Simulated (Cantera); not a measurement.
A Cantera script and what it prints.

```python
import numpy as np
import cantera as ct

gas_names = """
    H H2O2
""".split()
cond_names = """
    NbO2(I) NbO2(II) NbO2(III) NbO2(L) NbO(s) NbO(L)
""".split()


# ... load() reads the species with a 1 bar reference pressure and builds the phases ...
species = {s.name: s for s in load("nasa_gas.yaml", gas_names) + load("nasa_condensed.yaml", cond_names)}
# Each term lists the table entries of one substance; the one whose range holds T is used.
reactions = {
    '2 NbO2 + 2 H(g) = 2 NbO + H2O2(g)':
        [(-2, ['NbO2(I)', 'NbO2(II)', 'NbO2(III)', 'NbO2(L)']), (-2, ['H']), (2, ['NbO(s)', 'NbO(L)']), (1, ['H2O2'])],
}


def pick(names, T):
    return next(species[n] for n in names if species[n].thermo.min_temp <= T <= species[n].thermo.max_temp)


results = []
for label, terms in reactions.items():
    print(label)
    print("     T/K   dH/kJ  dS/(J/K)   dG/kJ   log10 K")
    for T in [1725, 1825, 1925, 2025, 2125, 2225, 2325, 2425, 2525]:
        used = [(nu, pick(names, T)) for nu, names in terms]
        dH = sum(nu * s.thermo.h(T) for nu, s in used) / 1e6
        dS = sum(nu * s.thermo.s(T) for nu, s in used) / 1e3
        dG = dH - T * dS / 1e3
        logK = -dG * 1e6 / (ct.gas_constant * T * np.log(10))
        results.append((label, T, dH, dS, dG, logK, [s.name for _, s in used]))
        print(f"{T:8g} {dH:8.1f} {dS:8.1f} {dG:8.1f} {logK:8.2f}")
```

It prints:

```
2 NbO2 + 2 H(g) = 2 NbO + H2O2(g)
     T/K   dH/kJ  dS/(J/K)   dG/kJ   log10 K
    1725    118.1    -84.5    263.9    -7.99
    1825    116.3    -85.6    272.4    -7.80
    1925    114.7    -86.4    281.0    -7.63
    2025    113.4    -87.1    289.7    -7.47
    2125    112.3    -87.6    298.4    -7.34
    2225     97.0    -95.9    310.3    -7.28
    2325     94.2    -97.1    320.0    -7.19
    2425     91.3    -98.3    329.7    -7.10
    2525     88.6    -99.4    339.6    -7.03
```

Source: NASA polynomial tables (part measured, part estimated), evaluated in Cantera. NbO: taken at fixed stoichiometry. Condensed species are held in their standard states even where they would react or evaporate.
